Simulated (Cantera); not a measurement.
Feed: 1 mol C2H2, 0.039 mol CO2, 34 mol H2, 0.77 mol H2O, at 75.0 Torr.

These are equilibrium values from Cantera (NASA tables, ideal gas, pure condensed phases), not measurements of a reactor. Candidate condensed phases: C, C6H6, C7H8, C8H18, H2O; 110 gas species. Equilibrium is a limit: real reactors are often held back by kinetics, nucleation or transport. All values below are at 2423 K.

Base state: H2 0.917, H 0.0537, CO 0.0225, C2H2 (acetylene) 0.00709, C2H 2.52e-5, C4H2 2.26e-5, CH3 1.54e-5, CH4 1.43e-5 (mole fractions); condensed: C(graphite).

### Question
What changes in the equilibrium state with this change: H2O from 0.77 to 0.23 mol?

### Answer
```
species            before    after
----------------  -------  -------
H2                  0.917    0.930
H                  0.0537   0.0541
CO                 0.0225  0.00843
CH4               1.43e-5  1.48e-5
CH3               1.54e-5  1.57e-5
C(graphite), mol    0.650     1.20
```

### Question
What changes in the equilibrium state with this change: C2H2 replaced by acetone?

### Answer
```csv
species,before,after
H2,0.917,0.895
H,0.0537,0.0530
CO,0.0225,0.0454
CH4,1.43e-5,1.37e-5
CH3,1.54e-5,1.48e-5
C4H2,2.26e-5,2.21e-5
C2H2 (acetylene),0.00709,0.00692
"C(graphite), mol",0.650,0.620
```
The feed counts by its element totals alone.
